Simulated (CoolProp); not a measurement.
A single-stage vapour-compression cycle with the fluid: evaporating at 302.15 K (dew point), condensing at 372.15 K (bubble point), superheat 10 K, subcooling 0 K, compressor efficiency 0.8, no pressure losses. The same conditions are run with several fluids, on thermodynamics alone (safety and materials aside).

Values from CoolProp's reference Helmholtz-energy equation of state of each fluid (R236FA: Pan 2012; methanol: de Reuck 1993; n-perfluorobutane: Gao 2022; the fluoroketone C6F12O (FK-5-1-12): McLinden 2015; isobutene: Lemmon 2005; R1234ze(Z): Akasaka 2019).

| fluid | cooling COP | pressure ratio | discharge temperature (K) | refrigerating effect (kJ/kg) | volumetric capacity (kJ/m³) |
|---|---|---|---|---|---|
| R236FA | 1.68 | 6.11 | 375.0 | … | 1120 |
| methanol | 2.79 | 16.4 | … | 991 | 258 |
| n-perfluorobutane | 0.410 | 5.72 | 372.1 | 7.20 | 221 |
| the fluoroketone C6F12O (FK-5-1-12) | 1.17 | 9.15 | 372.1 | 22.5 | 135 |
| isobutene | 2.14 | … | 382.0 | 186 | 1510 |
| R1234ze(Z) | 2.27 | 6.50 | 386.4 | 114 | 1090 |

Q: Some entries are withheld; supply them.

A: 
- R236FA, refrigerating effect (kJ/kg): 55.9
- methanol, discharge temperature (K): 524.9
- isobutene, pressure ratio: 5.23

The compression ends wet for: n-perfluorobutane; the fluoroketone C6F12O (FK-5-1-12).
